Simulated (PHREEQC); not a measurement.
## Hard or scaling water: speciation

Dissolve 19 mmol/kgw SrCl2, 180 mmol/kgw Na2SO4 and 97 mmol/kgw KCl at 25 °C. Closed to the air; pH follows from the charge balance.

Computed with PHREEQC (ion-association model, phreeqc.dat).

```yaml
ionic_strength: 0.552 mol/kgw
activity_of_water: 0.988
specific_conductance: 33600 µS/cm
density: 1.026 g/cm³
```

```tsv
species	molality	activity	log γ
Na+	0.321	0.230	-0.145
Cl-	0.135	0.0869	-0.192
SO4-2	0.118	0.0234	-0.705
K+	0.0842	0.0536	-0.196
NaSO4-	0.0392	0.0269	-0.163
KSO4-	0.0128	0.00880	-0.163
SrSO4	0.00957	0.0109	0.055
```

Precipitation was switched off in this run. Examples of supersaturated solids here: Celestite. Others may be too.
